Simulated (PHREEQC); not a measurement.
Predominance of Cd at 25 °C: total Cd 8e-05 mol/kgw, in an inert sodium salt; pH is set by adding NaOH or an inert acid, and the ionic strength runs from 0.010 to 0.41 mol/kgw over the map. No CO2 enters from the air. The second axis is log10 of total C(4) in mol/kgw; Cd is present as Cd, under 0.21 atm of O2. The run lets Cd(OH)2, Otavite precipitate or redissolve, and no other solid.  Each point names the form that holds most of the Cd.

Model: ion-association model, wateq4f.dat, run in PHREEQC.

```
log total C(4) | pH from 2 to 12 in steps of 0.83
    -1 | a a a a b b b b b b b b c
  -1.5 | a a a a a b b b b b b b c
    -2 | a a a a a b b b b b b b c
  -2.5 | a a a a a b b b b b b b c
    -3 | a a a a a a b b b b b b c
  -3.5 | a a a a a a b b b b b c c
    -4 | a a a a a a a b b b b c c
  -4.5 | a a a a a a a a a c c c c
    -5 | a a a a a a a a a c c c c
  -5.5 | a a a a a a a a a c c c c
    -6 | a a a a a a a a a c c c c
  -6.5 | a a a a a a a a a c c c c
    -7 | a a a a a a a a a c c c c
```

Key: a = Cd+2, b = Otavite (solid), c = Cd(OH)2 (solid).

Phases and species missing from the database can't appear, and slow reactions may keep a real system off this map.
